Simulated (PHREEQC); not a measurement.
PHREEQC input (ion-association model, wateq4f.dat):

```
SOLUTION 1
  temp 25
  units mol/kgw
  pH 7 charge
  As(5) 0.01
  N(-3) 0.002
  Cl 0.0204
  Fe(3) 0.0068
END
```

Output (species under 1e-10 mol/kgw left out):

```
Initial solution 1.

-----------------------------Solution composition------------------------------

	Elements           Molality       Moles

	As(5)             1.000e-02   1.000e-02
	Cl                2.040e-02   2.040e-02
	Fe(3)             6.800e-03   6.800e-03
	N(-3)             2.000e-03   2.000e-03

----------------------------Description of solution----------------------------

                                       pH  =   2.264      Charge balance
                                       pe  =   4.000
                        Activity of water  =   0.999
                 Ionic strength (mol/kgw)  =   3.949e-02
                       Mass of water (kg)  =   1.000e+00
                 Total alkalinity (eq/kg)  =  -2.160e-02
                       Temperature (°C)  =  25.00
                  Electrical balance (eq)  =  -1.280e-13
 Percent error, 100*(Cat-|An|)/(Cat+|An|)  =  -0.00
                               Iterations  =  12
                                  Total H  = 1.110545e+02
                                  Total O  = 5.554927e+01

----------------------------Distribution of species----------------------------

                                               Log       Log       Log    mole V
   Species          Molality    Activity  Molality  Activity     Gamma  cm³/mol

   H+              6.313e-03   5.450e-03    -2.200    -2.264    -0.064      0.00
   H2O             5.551e+01   9.992e-01     1.744    -0.000     0.000     18.07
As(5)         1.000e-02
   H2AsO4-         5.265e-03   4.394e-03    -2.279    -2.357    -0.079     (0)
   H3AsO4          4.735e-03   4.778e-03    -2.325    -2.321     0.004     (0)
   HAsO4-2         1.149e-07   5.578e-08    -6.940    -7.254    -0.314     (0)
Cl            2.040e-02
   Cl-             1.954e-02   1.618e-02    -1.709    -1.791    -0.082     (0)
   FeCl+2          7.941e-04   3.929e-04    -3.100    -3.406    -0.306     (0)
   FeCl2+          3.402e-05   2.839e-05    -4.468    -4.547    -0.079     (0)
   FeCl3           4.552e-08   4.594e-08    -7.342    -7.338     0.004     (0)
Fe(3)         6.800e-03
   Fe+3            3.019e-03   8.040e-04    -2.520    -3.095    -0.575     (0)
   FeOH+2          1.924e-03   9.518e-04    -2.716    -3.021    -0.306     (0)
   FeCl+2          7.941e-04   3.929e-04    -3.100    -3.406    -0.306     (0)
   Fe2(OH)2+4      4.397e-04   2.438e-05    -3.357    -4.613    -1.256     (0)
   Fe(OH)2+        6.866e-05   5.778e-05    -4.163    -4.238    -0.075     (0)
   FeCl2+          3.402e-05   2.839e-05    -4.468    -4.547    -0.079     (0)
   Fe3(OH)4+5      2.701e-05   2.943e-07    -4.569    -6.531    -1.963     (0)
   FeCl3           4.552e-08   4.594e-08    -7.342    -7.338     0.004     (0)
   Fe(OH)3         1.352e-09   1.365e-09    -8.869    -8.865     0.004     (0)
N(-3)         2.000e-03
   NH4+            2.000e-03   1.669e-03    -2.699    -2.777    -0.079     (0)
   NH3             1.745e-10   1.745e-10    -9.758    -9.758     0.000     (0)

------------------------------Saturation indices-------------------------------

  Phase               SI** log IAP   log K(298 K,   1 atm)

  As2O5(cr)       -12.87     -4.64    8.23  As2O5
  Fe(OH)2.7Cl.3     5.52      2.48   -3.04  Fe(OH)2.7Cl0.3
  Fe(OH)3(a)       -1.20      3.70    4.89  Fe(OH)3
  Goethite          4.70      3.70   -1.00  FeOOH
  H2(g)           -12.53    -15.68   -3.15  H2
  H2O(g)           -1.51     -0.00    1.51  H2O
  Hematite         11.40      7.39   -4.01  Fe2O3
  Maghemite         1.01      7.39    6.39  Fe2O3
  NH3(g)          -11.53     -9.76    1.77  NH3
  O2(g)           -58.13    -61.03   -2.89  O2
  Scorodite         0.51    -19.74  -20.25  FeAsO4:2H2O

**For a gas, SI = log10(fugacity). Fugacity = pressure * phi / 1 atm.
  For ideal gases, phi = 1.
```

No solid was allowed to form. Saturation is exceeded, for instance for Scorodite, Hematite (slow to form); the values hold only as long as no solid forms. Complexes and solids missing from the database can't appear. The database's scorodite may be far more soluble than the real mineral, and it has no iron arsenate complexes; the constant wasn't checked at its source. Rows of some solids may be left out of the saturation table. The pe isn't typed and stays at its default of 4, so the indices of metals, sulfur and redox gases mean little.
